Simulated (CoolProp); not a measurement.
The fluid at 298.15 K and 1.49 MPa is compressed adiabatically to 9.31 MPa with isentropic efficiency 0.85. The same conditions are run with several fluids, on thermodynamics alone (safety and materials aside).

Computed with CoolProp (reference Helmholtz-energy equation of state of each fluid (ethylene: Smukala 2000; CHF3 (R23): Penoncello 2003; methane: Setzmann 1991; nitrous oxide: Lemmon 2006; ethane: Bücker 2006)).

Task: Rank ethylene, CHF3 (R23), methane, nitrous oxide, ethane by work (kJ/kg), highest first.

Result: methane (405), ethylene (202), ethane (171), nitrous oxide (134), CHF3 (R23) (75.3)

```json
[
 {"fluid": "ethylene", "final temperature (K)": "439.4", "final density (kg/m³)": "81.6"},
 {"fluid": "CHF3 (R23)", "final temperature (K)": "423.4", "final density (kg/m³)": "225"},
 {"fluid": "methane", "final temperature (K)": "469.3", "final density (kg/m³)": "38.3"},
 {"fluid": "nitrous oxide", "final temperature (K)": "464.3", "final density (kg/m³)": "118"},
 {"fluid": "ethane", "final temperature (K)": "420.2", "final density (kg/m³)": "102"}
]
```
